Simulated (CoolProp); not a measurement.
Model: reference Helmholtz-energy equation of state, Akasaka 2012, in CoolProp.

### Question
For CF3OCH3 (HFE-143m), give the phase and the density (kg/m³), cp (kJ/(kg K)), cv (kJ/(kg K)), isothermal compressibility (1/MPa) at 337.9 K and 59.7 bar; 370.7 K and 59.7 bar.

### Answer
- 337.9 K and 59.7 bar: liquid; density 988, cp 1.57, cv 1.03, isothermal compressibility 0.00953
- 370.7 K and 59.7 bar: liquid; density 837, cp 1.84, cv 1.09, isothermal compressibility 0.0283
